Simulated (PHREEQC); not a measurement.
Consider water at 10 °C with 0.056 mol/kgw HCl, 0.00077 mol/kgw Li2SO4 and 0.016 mol/kgw Na2SO4. Closed to the air; pH follows from the charge balance.

All values are PHREEQC results (Pitzer model, pitzer.dat), not measurements.

Task: Give the saturation index SI = log(IAP/K) of Mirabilite (Na2SO4:10H2O), Halite (NaCl), Thenardite (Na2SO4), before anything precipitates. Which could form?

Result: Mirabilite -3.80; Halite -4.49; Thenardite -5.53. All of them are undersaturated. (pH 1.41.)

Constants without temperature data keep their 25 °C values here.
